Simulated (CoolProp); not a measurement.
A simple Rankine cycle with CF3OCH3 (HFE-143m): condensing at 305.15 K, boiler at 2.88 MPa, turbine inlet 406 K, turbine efficiency 0.65, pump efficiency 0.8, no recuperator. Each further row changes one setting.

Values from CoolProp's reference Helmholtz-energy equation of state, Akasaka 2012.

```json
[
 {"case": "as stated", "thermal efficiency (%)": "8.3", "net work (kJ/kg)": "21.2", "heat in (kJ/kg)": "255", "turbine exit temperature (K)": "361.1", "volume ratio over the turbine": "___"},
 {"case": "condensing temperature 297.15 K", "thermal efficiency (%)": "___", "net work (kJ/kg)": "25.0", "heat in (kJ/kg)": "266", "turbine exit temperature (K)": "355.6", "volume ratio over the turbine": "5.67"},
 {"case": "boiler pressure 2.02 MPa", "thermal efficiency (%)": "6.6", "net work (kJ/kg)": "17.7", "heat in (kJ/kg)": "___", "turbine exit temperature (K)": "___", "volume ratio over the turbine": "2.98"},
 {"case": "turbine efficiency 0.55", "thermal efficiency (%)": "6.9", "net work (kJ/kg)": "___", "heat in (kJ/kg)": "255", "turbine exit temperature (K)": "364.4", "volume ratio over the turbine": "4.56"}
]
```

Task: Some entries are withheld; supply them.

Result: 
- as stated, volume ratio over the turbine: 4.51
- condensing temperature 297.15 K, thermal efficiency (%): 9.4
- boiler pressure 2.02 MPa, heat in (kJ/kg): 267
- boiler pressure 2.02 MPa, turbine exit temperature (K): 375.6
- turbine efficiency 0.55, net work (kJ/kg): 17.6
